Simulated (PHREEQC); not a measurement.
Predominance of Ca at 40 °C: total Ca 2e-05 mol/kgw, in an inert sodium salt; pH is set by adding NaOH or an inert acid, and the ionic strength runs from 0.010 to 0.95 mol/kgw over the map. No CO2 enters from the air. The second axis is log10 of total P in mol/kgw; Ca is present as Ca, under 0.21 atm of O2. The run lets Portlandite, Hydroxyapatite precipitate or redissolve, and no other solid.  Each point names the form that holds most of the Ca.

Equilibrium calculation in PHREEQC: ion-association model, wateq4f.dat.

```
log total P | pH from 4 to 13 in steps of 0.56
  -1.2 | A A A A A C C B B B B B B B B B B
 -1.62 | A A A A A C C B B B B B B B B B B
 -2.03 | A A A A A A C B B B B B B B B B B
 -2.45 | A A A A A A A B B B B B B B B B B
 -2.87 | A A A A A A A B B B B B B B B B B
 -3.28 | A A A A A A A A B B B B B B B B B
  -3.7 | A A A A A A A A B B B B B B B B B
 -4.12 | A A A A A A A A A B B B B B B B B
 -4.53 | A A A A A A A A A B B B B B B B B
 -4.95 | A A A A A A A A A A B B B B B B B
 -5.37 | A A A A A A A A A A A A A A A A A
 -5.78 | A A A A A A A A A A A A A A A A A
  -6.2 | A A A A A A A A A A A A A A A A A
```

Key: A = Ca+2, B = Hydroxyapatite (solid), C = CaHPO4 (aq).

Phases and species missing from the database can't appear, and slow reactions may keep a real system off this map. H3PO4, which wateq4f.dat lacks, is added to it with the constant of phreeqc.dat. Constants without temperature data keep their 25 °C values here.
